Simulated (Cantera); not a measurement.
An adiabatic, constant-pressure homogeneous reactor starts with C2H4 : O2 : N2 = 1 : 4.76 : 17.9 (molar parts), at 1700 K and 1.90 bar. Integrator tolerance rtol = 1e-08.

Detailed kinetics in Cantera: GRI-Mech 3.0 (53 species, 325 reactions). GRI-Mech 3.0 was tuned for natural gas; its chemistry of ethylene as a main component is partial and can be far from experiment.

Task: What does this change do: N2 17.9 to 24 parts?

Result: 
```tsv
quantity	before	after
time of steepest temperature rise	10.6 µs	12.4 µs
temperature at 0.300 s	2748 K	2627 K
equilibrium temperature	2748 K	2627 K
x(C2H4) at 0.300 s	<1e-12 (gas-phase equilibrium <1e-12)	<1e-12 (gas-phase equilibrium <1e-12)
x(O2) at 0.300 s	0.0681 (gas-phase equilibrium 0.0681)	0.0538 (gas-phase equilibrium 0.0538)
x(NO) at 0.300 s	0.0188 (gas-phase equilibrium 0.0188)	0.0145 (gas-phase equilibrium 0.0145)
x(N2O) at 0.300 s	1.39e-6 (gas-phase equilibrium 1.39e-6)	1.11e-6 (gas-phase equilibrium 1.11e-6)
x(OH) at 0.300 s	0.0157 (gas-phase equilibrium 0.0157)	0.00983 (gas-phase equilibrium 0.00983)
x(CH2CO) at 0.300 s	<1e-12 (gas-phase equilibrium <1e-12)	<1e-12 (gas-phase equilibrium <1e-12)
```
